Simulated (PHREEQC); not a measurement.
PHREEQC input (ion-association model, wateq4f.dat):

```
SOLUTION 1
  temp 20
  units mol/kgw
  pH 7 charge
  S(6) 0.1
  Mg 0.1
  C(4) 0.082
  Na 0.082
END
```

Output (species under 1e-10 mol/kgw left out):

```
Initial solution 1.

-----------------------------Solution composition------------------------------

	Elements           Molality       Moles

	C(4)              8.200e-02   8.200e-02
	Mg                1.000e-01   1.000e-01
	Na                8.200e-02   8.200e-02
	S(6)              1.000e-01   1.000e-01

----------------------------Description of solution----------------------------

                                       pH  =   7.750      Charge balance
                                       pe  =   4.000
                        Activity of water  =   0.995
                 Ionic strength (mol/kgw)  =   2.807e-01
                       Mass of water (kg)  =   1.000e+00
                 Total alkalinity (eq/kg)  =   8.200e-02
                       Total CO2 (mol/kg)  =   8.200e-02
                       Temperature (°C)  =  20.00
                  Electrical balance (eq)  =   1.350e-14
 Percent error, 100*(Cat-|An|)/(Cat+|An|)  =   0.00
                               Iterations  =  10
                                  Total H  = 1.110906e+02
                                  Total O  = 5.615031e+01

----------------------------Distribution of species----------------------------

                                               Log       Log       Log    mole V
   Species          Molality    Activity  Molality  Activity     Gamma  cm³/mol

   OH-             5.574e-07   3.797e-07    -6.254    -6.421    -0.167     (0)
   H+              2.263e-08   1.779e-08    -7.645    -7.750    -0.105      0.00
   H2O             5.551e+01   9.948e-01     1.744    -0.002     0.000     18.05
C(4)          8.200e-02
   HCO3-           6.513e-02   4.737e-02    -1.186    -1.325    -0.138     (0)
   MgHCO3+         1.167e-02   8.112e-03    -1.933    -2.091    -0.158     (0)
   CO2             1.913e-03   2.040e-03    -2.718    -2.690     0.028     (0)
   MgCO3           1.387e-03   1.479e-03    -2.858    -2.830     0.028     (0)
   NaHCO3          1.372e-03   1.464e-03    -2.863    -2.835     0.028     (0)
   CO3-2           4.009e-04   1.122e-04    -3.397    -3.950    -0.553     (0)
   NaCO3-          1.221e-04   8.878e-05    -3.913    -4.052    -0.138     (0)
Mg            1.000e-01
   Mg+2            4.635e-02   1.493e-02    -1.334    -1.826    -0.492     (0)
   MgSO4           4.058e-02   4.329e-02    -1.392    -1.364     0.028     (0)
   MgHCO3+         1.167e-02   8.112e-03    -1.933    -2.091    -0.158     (0)
   MgCO3           1.387e-03   1.479e-03    -2.858    -2.830     0.028     (0)
   MgOH+           2.559e-06   1.915e-06    -5.592    -5.718    -0.126     (0)
Na            8.200e-02
   Na+             7.533e-02   5.494e-02    -1.123    -1.260    -0.137     (0)
   NaSO4-          5.171e-03   3.761e-03    -2.286    -2.425    -0.138     (0)
   NaHCO3          1.372e-03   1.464e-03    -2.863    -2.835     0.028     (0)
   NaCO3-          1.221e-04   8.878e-05    -3.913    -4.052    -0.138     (0)
S(6)          1.000e-01
   SO4-2           5.425e-02   1.411e-02    -1.266    -1.851    -0.585     (0)
   MgSO4           4.058e-02   4.329e-02    -1.392    -1.364     0.028     (0)
   NaSO4-          5.171e-03   3.761e-03    -2.286    -2.425    -0.138     (0)
   HSO4-           3.100e-08   2.192e-08    -7.509    -7.659    -0.150     (0)

------------------------------Saturation indices-------------------------------

  Phase               SI** log IAP   log K(293 K,   1 atm)

  Brucite          -3.51     13.67   17.18  Mg(OH)2
  CO2(g)           -1.28     -2.69   -1.41  CO2
  Epsomite         -1.52     -3.69   -2.18  MgSO4:7H2O
  H2(g)           -23.50    -26.63   -3.13  H2
  H2O(g)           -1.64     -0.00    1.64  H2O
  Magnesite         2.18     -5.78   -7.95  MgCO3
  Mirabilite       -3.04     -4.39   -1.35  Na2SO4:10H2O
  Nahcolite        -1.99     -2.58   -0.59  NaHCO3
  Natron           -4.99     -6.49   -1.51  Na2CO3:10H2O
  O2(g)           -37.92    -40.77   -2.85  O2
  Thenardite       -4.20     -4.37   -0.17  Na2SO4
  Thermonatrite    -6.63     -6.47    0.16  Na2CO3:H2O
  Trona            -8.49     -9.06   -0.57  NaHCO3:Na2CO3:2H2O

**For a gas, SI = log10(fugacity). Fugacity = pressure * phi / 1 atm.
  For ideal gases, phi = 1.
```

Precipitation was switched off in this run. The solution is supersaturated, for example in Magnesite (slow to form), so a real one may precipitate; this is no full list. Complexes and solids missing from the database can't appear. Rows of some solids may be left out of the saturation table. The pe isn't typed and stays at its default of 4, so the indices of metals, sulfur and redox gases mean little.
